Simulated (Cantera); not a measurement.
Charge: 1 mol acetone, 0.47 mol NH₃, 0.064 mol O₂, equilibrated at 402 °C and 36800 Torr.

Cantera equilibrium calculation (NASA polynomials, part measured and part estimated; ideal gas, pure solids and liquids). Candidate condensed phases: C, C₆H₆, C₇H₈, C₈H₁₈, H₂O; 136 gas species. The feed counts by its element totals alone. The ideal-gas law is rough above about 30 bar. Equilibrium is a limit: real reactors are often held back by kinetics, nucleation or transport.

Base state: CH₄ 0.505, H₂O 0.340, N₂ 0.0870, CO₂ 0.0396, H₂ 0.0266, NH₃ 0.000820, CO 0.000258, C₂H₆ 2.67e-5 (mole fractions); condensed: C(graphite).

### Question
What changes in the equilibrium state with this change: pressure from 36800 Torr to 1.05 Torr?

### Answer
```csv
species,before,after
H₂,0.0266,0.746
H₂O,0.340,0.0648
CO₂,0.0396,0.0638
CH₄,0.505,0.0114
CO,0.000258,0.0613
N₂,0.0870,0.0529
C₂H₆,2.67e-5,<1e-9
NH₃,0.000820,2.71e-6
"C(graphite), mol",1.53,2.39
```
